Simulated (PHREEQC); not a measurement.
0.18 g of hydrous ferric oxide (600 m²/g; 0.2 weak and 0.005 strong sites per Fe, Dzombak-Morel constants, diffuse double layer) in 1 kg of water with 0.05 mol/kgw of an inert sodium salt and 0.016 mmol/kgw NaF and 0.001 mmol/kgw CuSO4, at 25 °C; the pH is set by adding NaOH or the inert anion's acid. Oxygen alone is held at its pressure in air (log pO2 = -0.68). CO2 from the air is kept out. Precipitation was switched off in this run.

The series has 17 steps of pH, from 3 to 9.

Model: ion-association model, wateq4f.dat, run in PHREEQC.

Task: Near which pH is half of the F sorbed, and on which side is more sorbed?

Result: Near pH 5.5, with more sorbed at lower pH.

Task: Near which pH is half of the S sorbed, and on which side is more sorbed?

Result: Near pH 6.2, with more sorbed at lower pH.

Task: Near which pH is half of the Cu sorbed, and on which side is more sorbed?

Result: Near pH 5.0, with more sorbed at higher pH.

The database's constant for dissolved Cu(OH)2 is higher than later reviews accept. The oxide is taken as insoluble; below pH 4 it would dissolve.
